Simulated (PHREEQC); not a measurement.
PHREEQC input (ion-association model, phreeqc.dat):

```
SOLUTION 1
  temp 20
  units mol/kgw
  pH 7 charge
  Cl 0.648
  K 0.032
  Ba 0.28
  Mg 0.028
END
```

Output (species under 1e-10 mol/kgw left out):

```
Initial solution 1.

-----------------------------Solution composition------------------------------

	Elements           Molality       Moles

	Ba                2.800e-01   2.800e-01
	Cl                6.480e-01   6.480e-01
	K                 3.200e-02   3.200e-02
	Mg                2.800e-02   2.800e-02

----------------------------Description of solution----------------------------

                                       pH  =   6.754      Charge balance
                                       pe  =   4.000
    Specific Conductance (µS/cm,  20°C)  = 43467
                        Density (g/cm³)  =   1.05219
                               Volume (L)  =   1.01061
                        Activity of water  =   0.983
                 Ionic strength (mol/kgw)  =   9.560e-01
                       Mass of water (kg)  =   1.000e+00
                 Total alkalinity (eq/kg)  =  -2.314e-15
                       Temperature (°C)  =  20.00
                  Electrical balance (eq)  =  -1.049e-15
 Percent error, 100*(Cat-|An|)/(Cat+|An|)  =  -0.00
                               Iterations  =   3
                                  Total H  = 1.110124e+02
                                  Total O  = 5.550622e+01

----------------------------Distribution of species----------------------------

                                               Log       Log       Log    mole V
   Species          Molality    Activity  Molality  Activity     Gamma  cm³/mol

   H+              2.360e-07   1.760e-07    -6.627    -6.754    -0.127      0.00
   OH-             6.540e-08   3.824e-08    -7.184    -7.418    -0.233     -2.44
   H2O             5.551e+01   9.832e-01     1.744    -0.007     0.000     18.05
Ba            2.800e-01
   Ba+2            2.800e-01   5.327e-02    -0.553    -1.274    -0.721    -10.99
   BaOH+           1.562e-08   1.008e-08    -7.806    -7.996    -0.190     (0)
Cl            6.480e-01
   Cl-             6.480e-01   3.974e-01    -0.188    -0.401    -0.212     18.74
K             3.200e-02
   K+              3.200e-02   1.934e-02    -1.495    -1.714    -0.219      9.66
Mg            2.800e-02
   Mg+2            2.800e-02   8.361e-03    -1.553    -2.078    -0.525    -20.08
   MgOH+           1.550e-07   1.071e-07    -6.810    -6.970    -0.160     (0)

------------------------------Saturation indices-------------------------------

  Phase               SI** log IAP   log K(293 K,   1 atm)

  H2(g)           -21.55    -24.64   -3.09  H2
  H2O(g)           -1.64     -0.01    1.63  H2O
  O2(g)           -41.91    -44.76   -2.85  O2
  Sylvite          -2.99     -2.11    0.87  KCl

**For a gas, SI = log10(fugacity). Fugacity = pressure * phi / 1 atm.
  For ideal gases, phi = 1.
```

Precipitation was switched off in this run. Caution: at this ionic strength the ion-association model is outside its range; a Pitzer model would be the better tool where its parameters exist. Species that the database lacks are ignored. Rows of some solids may be left out of the saturation table. The pe isn't typed and stays at its default of 4, so the indices of metals, sulfur and redox gases mean little.
